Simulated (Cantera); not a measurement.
## Adiabatic ignition

An adiabatic, constant-pressure homogeneous reactor starts with C2H4 : O2 : N2 = 1 : 3.37 : 12.7 (molar parts), at 1325 K and 3.70 bar.

Cantera simulation using GRI-Mech 3.0 (53 species, 325 reactions); the numbers are that mechanism's predictions, not measurements. GRI-Mech 3.0 was tuned for natural gas; its chemistry of ethylene as a main component is partial and can be far from experiment.

```json
[
 {"t (s)": "7.00e-6", "T (K)": "1325", "x C2H4": "0.0586", "x O2": "0.197", "x C2H": "<1e-12", "x CH2CO": "3.37e-9", "x CH3": "2.59e-9"},
 {"t (s)": "1.53e-5", "T (K)": "1325", "x C2H4": "0.0586", "x O2": "0.197", "x C2H": "<1e-12", "x CH2CO": "5.69e-8", "x CH3": "4.18e-8"},
 {"t (s)": "3.35e-5", "T (K)": "1325", "x C2H4": "0.0585", "x O2": "0.197", "x C2H": "<1e-12", "x CH2CO": "1.71e-5", "x CH3": "1.19e-5"},
 {"t (s)": "7.32e-5", "T (K)": "2677", "x C2H4": "<1e-12", "x O2": "0.0397", "x C2H": "<1e-12", "x CH2CO": "<1e-12", "x CH3": "<1e-12"},
 {"t (s)": "0.000160", "T (K)": "2811", "x C2H4": "<1e-12", "x O2": "0.0349", "x C2H": "<1e-12", "x CH2CO": "<1e-12", "x CH3": "<1e-12"},
 {"t (s)": "0.000350", "T (K)": "2808", "x C2H4": "<1e-12", "x O2": "0.0334", "x C2H": "<1e-12", "x CH2CO": "<1e-12", "x CH3": "<1e-12"},
 {"t (s)": "0.000765", "T (K)": "2802", "x C2H4": "<1e-12", "x O2": "0.0315", "x C2H": "<1e-12", "x CH2CO": "<1e-12", "x CH3": "<1e-12"},
 {"t (s)": "0.00167", "T (K)": "2798", "x C2H4": "<1e-12", "x O2": "0.0303", "x C2H": "<1e-12", "x CH2CO": "<1e-12", "x CH3": "<1e-12"},
 {"t (s)": "0.00366", "T (K)": "2797", "x C2H4": "<1e-12", "x O2": "0.0300", "x C2H": "<1e-12", "x CH2CO": "<1e-12", "x CH3": "<1e-12"},
 {"t (s)": "0.00800", "T (K)": "2797", "x C2H4": "<1e-12", "x O2": "0.0300", "x C2H": "<1e-12", "x CH2CO": "<1e-12", "x CH3": "<1e-12"},
 {"t (s)": "0.0175", "T (K)": "2797", "x C2H4": "<1e-12", "x O2": "0.0300", "x C2H": "<1e-12", "x CH2CO": "<1e-12", "x CH3": "<1e-12"},
 {"t (s)": "0.0383", "T (K)": "2797", "x C2H4": "<1e-12", "x O2": "0.0300", "x C2H": "<1e-12", "x CH2CO": "<1e-12", "x CH3": "<1e-12"},
 {"t (s)": "0.0837", "T (K)": "2797", "x C2H4": "<1e-12", "x O2": "0.0300", "x C2H": "<1e-12", "x CH2CO": "<1e-12", "x CH3": "<1e-12"},
 {"t (s)": "0.183", "T (K)": "2797", "x C2H4": "<1e-12", "x O2": "0.0300", "x C2H": "<1e-12", "x CH2CO": "<1e-12", "x CH3": "<1e-12"},
 {"t (s)": "0.400", "T (K)": "2797", "x C2H4": "<1e-12", "x O2": "0.0300", "x C2H": "<1e-12", "x CH2CO": "<1e-12", "x CH3": "<1e-12"}
]
```
x: mole fraction; the columns are a selection and need not sum to one.

```yaml
time_of_steepest_temperature_rise: 48.2 µs
temperature at 0.400 s: 2797 K
equilibrium_temperature: 2797 K
x(C2H4) at 0.400 s: <1e-12 (gas-phase equilibrium <1e-12)
x(O2) at 0.400 s: 0.0300 (gas-phase equilibrium 0.0300)
x(C2H) at 0.400 s: <1e-12 (gas-phase equilibrium <1e-12)
```
